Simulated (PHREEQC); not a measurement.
1.1 g of hydrous ferric oxide (600 m²/g; 0.2 weak and 0.005 strong sites per Fe, Dzombak-Morel constants, diffuse double layer) in 1 kg of water with 0.05 mol/kgw of an inert sodium salt and 0.25 mmol/kgw CdCl2 and 0.044 mmol/kgw BaCl2, at 25 °C; the pH is set by adding NaOH or the inert anion's acid. Oxygen is held at 0.21 atm. The system is closed to CO2. Nothing may precipitate in this run.

All values are PHREEQC results (ion-association model, wateq4f.dat), not measurements.

| pH | Cd sorbed (%) | Ba sorbed (%) | surface charge σ (C/m²) | surface potential ψ (mV) |
|---|---|---|---|---|
| 3 | 0.0 | 0.0 | 0.358 | 168 |
| 3.67 | 0.0 | 0.0 | 0.324 | 164 |
| 4.33 | 0.1 | 0.0 | 0.260 | 153 |
| 5 | 1.9 | 0.0 | 0.182 | 135 |
| 5.67 | 13.1 | 0.0 | 0.117 | 112 |
| 6.33 | 27.8 | 0.1 | 0.070 | 87 |
| 7 | 61.0 | 0.1 | 0.039 | 60 |
| 7.67 | 94.6 | 0.4 | 0.017 | 32 |
| 8.33 | 99.6 | 4.1 | 0.000 | -1 |
| 9 | 100.0 | 33.4 | -0.019 | -34 |
| 9.67 | 100.0 | 83.6 | -0.042 | -64 |
| 10.33 | 100.0 | 98.1 | -0.078 | -93 |
| 11 | 100.0 | 99.8 | -0.130 | -117 |

Species that the database lacks are ignored. The oxide is taken as insoluble; below pH 4 it would dissolve.
